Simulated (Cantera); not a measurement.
Silicon carbide growth: SiH2Cl2 + C2H2 + H2

Charge: 1 mol SiH2Cl2, 0.019 mol C2H2, a varied amount of H2, equilibrated at 1.33 mbar.

Equilibrium computed with Cantera from the NASA thermochemical tables; the gas is ideal and each condensed phase is pure. Candidate condensed phases: C, C6H6, C7H8, C8H18, Si, SiC; 109 gas species. Mutual solubility and eutectic melting of coexisting phases are not modelled. The tables' values for SiCl3 are old estimates. Rates play no part.

Q: Map the stable condensed phases over T = 1298, 1373, 1448, 1523, 1598, 1673, 1748, 1823, 1898, 1973, 2048 K and n(H2) in mol = 17, 25, 36, 51, 74, 110, 150, 220, 320, 460, 670, 970, 1400.

A: 
```
T in K \ n(H2) in mol
           17   25   36   51   74  110  150  220  320  460  670  970 1400
   2048     A    A    A    B    B    B    B    B    B    B    B    B    B
   1973     C    A    A    A    A    A    A    B    B    B    B    B    B
   1898     C    C    C    C    C    A    A    A    A    A    B    B    B
   1823     C    C    C    C    C    C    C    C    A    A    A    A    A
   1748     C    C    C    C    C    C    C    C    C    C    C    A    A
   1673     C    C    C    C    C    C    C    C    C    C    C    C    C
   1598     C    C    C    C    C    C    C    C    C    C    C    C    C
   1523     C    C    C    C    C    C    C    C    C    C    C    C    C
   1448     C    C    C    C    C    C    C    C    C    C    C    C    C
   1373     C    C    C    C    C    C    C    C    C    C    C    C    C
   1298     C    C    C    C    C    C    C    C    C    C    C    C    C
```
A: SiC; B: gas only; C: Si + SiC.
